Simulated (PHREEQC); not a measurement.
Dissolve 9.4 mmol/kgw HF, 0.82 mmol/kgw NH4F, 0.0032 mmol/kgw H4SiO4 and 0.53 mmol/kgw CO2 at 25 °C. Closed to the air; pH follows from the charge balance.

Model: ion-association model, phreeqc.dat, run in PHREEQC.

Task: Give the saturation index SI = log(IAP/K) of Quartz (SiO2), Chalcedony (SiO2), before anything precipitates. Which could form?

Result: Quartz -5.37; Chalcedony -5.80. All of them are undersaturated. (pH 2.72.)

SiF6-2 is the database's only silicon fluoride.
